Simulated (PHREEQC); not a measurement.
Solution (25 °C): 0.0039 mol/kgw HF, 3.5e-05 mol/kgw NH4F and 0.0046 mol/kgw H2SiF6. Closed to the air; pH follows from the charge balance.

The numbers come from PHREEQC with the ion-association model, wateq4f.dat.

Question: Give the saturation index SI = log(IAP/K) of Quartz (SiO2), Chalcedony (SiO2), SiO2(a) (SiO2), before anything precipitates. Which could form?

Answer: Quartz +0.23; Chalcedony -0.20; SiO2(a) -1.04. Supersaturated: Quartz. (pH 2.08.)

SiF6-2 is the database's only silicon fluoride.
